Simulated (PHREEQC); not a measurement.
PHREEQC input (ion-association model, wateq4f.dat):

```
SOLUTION 1
  temp 40
  units mmol/kgw
  pH 7 charge
  Br 4.3
  S(6) 1.9
  Cu(2) 1.9
  Cl 24
  Mg 12
END
```

Output (species under 1e-08 mol/kgw left out):

```
Initial solution 1.

-----------------------------Solution composition------------------------------

	Elements           Molality       Moles

	Br                4.300e-03   4.300e-03
	Cl                2.400e-02   2.400e-02
	Cu(2)             1.900e-03   1.900e-03
	Mg                1.200e-02   1.200e-02
	S(6)              1.900e-03   1.900e-03

----------------------------Description of solution----------------------------

                                       pH  =   2.458      Charge balance
                                       pe  =   4.000
                        Activity of water  =   0.999
                 Ionic strength (mol/kgw)  =   4.395e-02
                       Mass of water (kg)  =   1.000e+00
                 Total alkalinity (eq/kg)  =  -4.300e-03
                       Temperature (°C)  =  40.00
                  Electrical balance (eq)  =   5.816e-16
 Percent error, 100*(Cat-|An|)/(Cat+|An|)  =   0.00
                               Iterations  =  10
                                  Total H  = 1.110167e+02
                                  Total O  = 5.551382e+01

----------------------------Distribution of species----------------------------

                                               Log       Log       Log    mole V
   Species          Molality    Activity  Molality  Activity     Gamma  cm³/mol

   H+              4.068e-03   3.481e-03    -2.391    -2.458    -0.068      0.00
   H2O             5.551e+01   9.992e-01     1.744    -0.000     0.000     18.16
Br            4.300e-03
   Br-             4.300e-03   3.544e-03    -2.367    -2.450    -0.084     (0)
Cl            2.400e-02
   Cl-             2.389e-02   1.952e-02    -1.622    -1.710    -0.088     (0)
   CuCl+           1.082e-04   8.877e-05    -3.966    -4.052    -0.086     (0)
   CuCl2           1.075e-06   1.086e-06    -5.969    -5.964     0.004     (0)
Cu(2)         1.900e-03
   Cu+2            1.716e-03   8.397e-04    -2.766    -3.076    -0.310     (0)
   CuCl+           1.082e-04   8.877e-05    -3.966    -4.052    -0.086     (0)
   CuSO4           7.497e-05   7.573e-05    -4.125    -4.121     0.004     (0)
   CuCl2           1.075e-06   1.086e-06    -5.969    -5.964     0.004     (0)
Mg            1.200e-02
   Mg+2            1.126e-02   5.523e-03    -1.949    -2.258    -0.309     (0)
   MgSO4           7.410e-04   7.486e-04    -3.130    -3.126     0.004     (0)
S(6)          1.900e-03
   SO4-2           8.519e-04   4.002e-04    -3.070    -3.398    -0.328     (0)
   MgSO4           7.410e-04   7.486e-04    -3.130    -3.126     0.004     (0)
   HSO4-           2.321e-04   1.914e-04    -3.634    -3.718    -0.084     (0)
   CuSO4           7.497e-05   7.573e-05    -4.125    -4.121     0.004     (0)

------------------------------Saturation indices-------------------------------

  Phase               SI** log IAP   log K(313 K,   1 atm)

  Antlerite       -11.08     -2.79    8.29  Cu3(OH)4SO4
  Atacamite        -7.17     -0.49    6.68  Cu2(OH)3Cl
  Brochantite     -16.29     -0.95   15.34  Cu4(OH)6SO4
  Brucite         -13.23      2.66   15.89  Mg(OH)2
  Chalcanthite     -3.89     -6.48   -2.59  CuSO4:5H2O
  Cu(OH)2          -6.26      1.84    8.10  Cu(OH)2
  CuOCuSO4        -14.91     -4.63   10.28  CuO:CuSO4
  CuSO4            -8.85     -6.47    2.37  CuSO4
  Epsomite         -3.62     -5.66   -2.04  MgSO4:7H2O
  H2(g)           -12.92    -16.13   -3.21  H2
  H2O(g)           -1.14     -0.00    1.14  H2O
  Langite         -16.35     -0.95   15.40  Cu4(OH)6SO4:H2O
  Melanothallite   -9.79     -6.49    3.30  CuCl2
  O2(g)           -52.53    -55.52   -2.98  O2
  Tenorite         -5.24      1.84    7.08  CuO

**For a gas, SI = log10(fugacity). Fugacity = pressure * phi / 1 atm.
  For ideal gases, phi = 1.
```

This is a speciation only: nothing precipitates in the calculation. Constants without temperature data keep their 25 °C values here. Rows of some solids may be left out of the saturation table. The pe isn't typed and stays at its default of 4, so the indices of metals, sulfur and redox gases mean little. Solids whose constants lack an enthalpy keep their 25 °C log K in the table.
